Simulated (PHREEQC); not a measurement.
PHREEQC input (ion-association model, phreeqc.dat):

```
SOLUTION 1
  temp 20
  units mmol/kgw
  pH 7 charge
  F 1.23
  N(-3) 0.94
  Si 0.008
  S(6) 0.011
END
```

Output (species under 1e-08 mol/kgw left out):

```
Initial solution 1.

-----------------------------Solution composition------------------------------

	Elements           Molality       Moles

	F                 1.230e-03   1.230e-03
	N(-3)             9.400e-04   9.400e-04
	S(6)              1.100e-05   1.100e-05
	Si                8.000e-06   8.000e-06

----------------------------Description of solution----------------------------

                                       pH  =   3.892      Charge balance
                                       pe  =   4.000
    Specific Conductance (µS/cm,  20°C)  = 152
                        Density (g/cm³)  =   0.99823
                               Volume (L)  =   1.00182
                        Activity of water  =   1.000
                 Ionic strength (mol/kgw)  =   1.084e-03
                       Mass of water (kg)  =   1.000e+00
                 Total alkalinity (eq/kg)  =  -3.120e-04
                       Temperature (°C)  =  20.00
                  Electrical balance (eq)  =  -5.739e-19
 Percent error, 100*(Cat-|An|)/(Cat+|An|)  =  -0.00
                               Iterations  =  10
                                  Total H  = 1.110165e+02
                                  Total O  = 5.550629e+01

----------------------------Distribution of species----------------------------

                                               Log       Log       Log    mole V
   Species          Molality    Activity  Molality  Activity     Gamma  cm³/mol

   H+              1.329e-04   1.284e-04    -3.876    -3.892    -0.015      0.00
   H2O             5.551e+01   1.000e+00     1.744    -0.000     0.000     18.05
F             1.230e-03
   F-              1.050e-03   1.012e-03    -2.979    -2.995    -0.016     -1.38
   HF              1.782e-04   1.783e-04    -3.749    -3.749     0.000     12.26
   HF2-            6.889e-07   6.640e-07    -6.162    -6.178    -0.016     21.81
N(-3)         9.400e-04
   NH4+            9.399e-04   9.054e-04    -3.027    -3.043    -0.016     17.79
   NH4SO4-         1.128e-07   1.087e-07    -6.948    -6.964    -0.016     36.00
S(6)          1.100e-05
   SO4-2           1.078e-05   9.318e-06    -4.967    -5.031    -0.063     13.80
   NH4SO4-         1.128e-07   1.087e-07    -6.948    -6.964    -0.016     36.00
   HSO4-           1.084e-07   1.045e-07    -6.965    -6.981    -0.016     39.91
Si            8.000e-06
   H4SiO4          7.993e-06   7.995e-06    -5.097    -5.097     0.000     52.53

------------------------------Saturation indices-------------------------------

  Phase               SI** log IAP   log K(293 K,   1 atm)

  Chalcedony       -1.49     -5.10   -3.61  SiO2
  H2(g)           -15.82    -18.91   -3.09  H2
  H2O(g)           -1.63     -0.00    1.63  H2O
  NH3(g)          -10.45     -8.55    1.90  NH3
  O2(g)           -53.34    -56.20   -2.85  O2
  Quartz           -1.04     -5.10   -4.06  SiO2
  SiO2(a)          -2.34     -5.10   -2.75  SiO2

**For a gas, SI = log10(fugacity). Fugacity = pressure * phi / 1 atm.
  For ideal gases, phi = 1.
```

No solid was allowed to form. Species that the database lacks are ignored. SiF6-2 is the database's only silicon fluoride. Rows of some solids may be left out of the saturation table. The pe isn't typed and stays at its default of 4, so the indices of metals, sulfur and redox gases mean little.
